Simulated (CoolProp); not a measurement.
A single-stage vapour-compression cycle with the fluid: evaporating at 329.15 K (dew point), condensing at 352.15 K (bubble point), superheat 2 K, subcooling 2 K, compressor efficiency 0.9, no pressure losses. The same conditions are run with several fluids, on thermodynamics alone (safety and materials aside).

Values from CoolProp's reference Helmholtz-energy equation of state of each fluid (carbonyl sulfide: Lemmon 2006; isopentane: Lemmon 2006; 1-butene: Lemmon 2005; dimethyl ether: Wu 2011; n-perfluorohexane: Gao 2022; R142b: Lemmon 2006).

```tsv
fluid	cooling COP	pressure ratio	discharge temperature (K)	refrigerating effect (kJ/kg)	volumetric capacity (kJ/m³)
carbonyl sulfide	10.0	1.56	368.8	171	13100
isopentane	11.6	1.83	352.1	271	1880
1-butene	11.3	1.69	353.4	272	4510
dimethyl ether	11.0	1.65	359.1	295	8100
n-perfluorohexane	10.8	2.06	352.1	63.1	804
R142b	11.2	1.70	355.0	150	5200
```

The compression ends wet for: isopentane; n-perfluorohexane.
